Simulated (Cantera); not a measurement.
An isothermal, constant-pressure homogeneous reactor starts with C2H4 : O2 : N2 = 0.018 : 0.0051 : 1 (molar parts), equivalence ratio 11, at 1250 K and 11.0 bar. Integrator tolerance rtol = 1e-08.

Computed with Cantera and GRI-Mech 3.0 (53 species, 325 reactions). GRI-Mech 3.0 was tuned for natural gas; its chemistry of ethylene as a main component is partial and can be far from experiment. GRI-Mech 3.0 stops at C3 and has no aromatics, soot or wall deposition, so with more carbon than oxygen in the feed, carbon stays in small species such as C2H2 where larger ones or solid carbon would form.

```json
[
 {"quantity": "x(C2H4) at 200 s", "before": "0.00243 (gas-phase equilibrium 0.000740)", "after": "0.00261 (gas-phase equilibrium 0.000891)"},
 {"quantity": "x(O2) at 200 s", "before": "<1e-12 (gas-phase equilibrium <1e-12)", "after": "<1e-12 (gas-phase equilibrium <1e-12)"},
 {"quantity": "x(N2O) at 200 s", "before": "<1e-12 (gas-phase equilibrium <1e-12)", "after": "<1e-12 (gas-phase equilibrium <1e-12)"},
 {"quantity": "x(H2O) at 200 s", "before": "0.00121 (gas-phase equilibrium 2.19e-8)", "after": "0.000773 (gas-phase equilibrium 1.05e-8)"},
 {"quantity": "x(CH4) at 200 s", "before": "0.00808 (gas-phase equilibrium 0.00791)", "after": "0.00781 (gas-phase equilibrium 0.00761)"},
 {"quantity": "x(O) at 200 s", "before": "<1e-12 (gas-phase equilibrium <1e-12)", "after": "<1e-12 (gas-phase equilibrium <1e-12)"},
 {"quantity": "x(CH3) at 200 s", "before": "3.13e-7 (gas-phase equilibrium 2.29e-7)", "after": "3.13e-7 (gas-phase equilibrium 2.35e-7)"}
]
```

Q: Name the change that produced these shifts.
(A) O2 0.0051 to 0.0035 parts
(B) temperature 1250 to 1498 K
(C) C2H4 0.018 to 0.083 parts
(D) temperature 1250 to 1025 K

A: A, O2 0.0051 to 0.0035 parts
